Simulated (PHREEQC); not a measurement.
**Leach liquor: an equilibrium model**

Dissolve 0.22 mol H2SO4, 6.9e-05 mol CuSO4 and 0.0033 mol MgSO4 per kg of water at 25 °C. Closed to the air; pH follows from the charge balance.

Model: ion-association model, wateq4f.dat, run in PHREEQC.

### Question
Give the saturation index SI = log(IAP/K) of Epsomite (MgSO4:7H2O), Chalcanthite (CuSO4:5H2O), before anything precipitates. Which could form?

### Answer
Epsomite -3.18; Chalcanthite -4.36. All of them are undersaturated. (pH 0.71.)
